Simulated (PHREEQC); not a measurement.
Part of a PHREEQC output (ion-association model, phreeqc.dat) (species under 1e-09 mol/kgw left out):

```
Initial solution 1.

-----------------------------Solution composition------------------------------

	Elements           Molality       Moles

	C(4)              2.800e-04   2.800e-04
	Cl                2.000e-02   2.000e-02
	Mg                1.780e-02   1.780e-02
	S(6)              7.800e-03   7.800e-03

----------------------------Description of solution----------------------------

                                       pH  =   4.979      Charge balance
                                       pe  =   4.000
    Specific Conductance (µS/cm,  25°C)  = 3038
                        Density (g/cm³)  =   0.99879
                               Volume (L)  =   1.00312
                        Activity of water  =   0.999
                 Ionic strength (mol/kgw)  =   4.768e-02
                       Mass of water (kg)  =   1.000e+00
                 Total alkalinity (eq/kg)  =   3.096e-16
                       Total CO2 (mol/kg)  =   2.800e-04
                       Temperature (°C)  =  25.00
                  Electrical balance (eq)  =  -2.689e-16
 Percent error, 100*(Cat-|An|)/(Cat+|An|)  =  -0.00
                               Iterations  =   7
                                  Total H  = 1.110125e+02
                                  Total O  = 5.553799e+01

----------------------------Distribution of species----------------------------

                                               Log       Log       Log    mole V
   Species          Molality    Activity  Molality  Activity     Gamma  cm³/mol

   H+              1.226e-05   1.049e-05    -4.912    -4.979    -0.068      0.00
   OH-             1.184e-09   9.642e-10    -8.927    -9.016    -0.089     -3.88
   H2O             5.551e+01   9.993e-01     1.744    -0.000     0.000     18.07
C(4)          2.800e-04
   CO2             2.652e-04   2.681e-04    -3.576    -3.572     0.005     34.43
   HCO3-           1.367e-05   1.136e-05    -4.864    -4.945    -0.080     24.97
   MgHCO3+         1.146e-06   9.387e-07    -5.941    -6.027    -0.087      5.61
   (CO2)2          1.305e-09   1.319e-09    -8.884    -8.880     0.005     68.87
Cl            2.000e-02
   Cl-             2.000e-02   1.635e-02    -1.699    -1.787    -0.088     18.25
Mg            1.780e-02
   Mg+2            1.442e-02   7.062e-03    -1.841    -2.151    -0.310    -21.33
   MgSO4           3.383e-03   3.420e-03    -2.471    -2.466     0.005      5.84
   MgHCO3+         1.146e-06   9.387e-07    -5.941    -6.027    -0.087      5.61
   MgOH+           2.909e-09   2.443e-09    -8.536    -8.612    -0.076     (0)
S(6)          7.800e-03
   SO4-2           4.415e-03   2.066e-03    -2.355    -2.685    -0.330     15.22
   MgSO4           3.383e-03   3.420e-03    -2.471    -2.466     0.005      5.84
   HSO4-           2.557e-06   2.107e-06    -5.592    -5.676    -0.084     40.45

------------------------------Saturation indices-------------------------------

  Phase               SI** log IAP   log K(298 K,   1 atm)

  CO2(g)           -2.10     -3.57   -1.47  CO2
  H2(g)           -18.01    -21.11   -3.10  H2
  H2O(g)           -1.50     -0.00    1.50  H2O
  O2(g)           -47.27    -50.16   -2.89  O2

**For a gas, SI = log10(fugacity). Fugacity = pressure * phi / 1 atm.
  For ideal gases, phi = 1.
```

Task: What share of the Mg does its main species hold, and what mean charge does dissolved Mg carry?

Result: Mg+2 holds 81 % of the Mg; over all its species the charge per Mg is 1.62.

Precipitation was switched off in this run. Rows of some solids may be left out of the saturation table. The pe isn't typed and stays at its default of 4, so the indices of metals, sulfur and redox gases mean little.
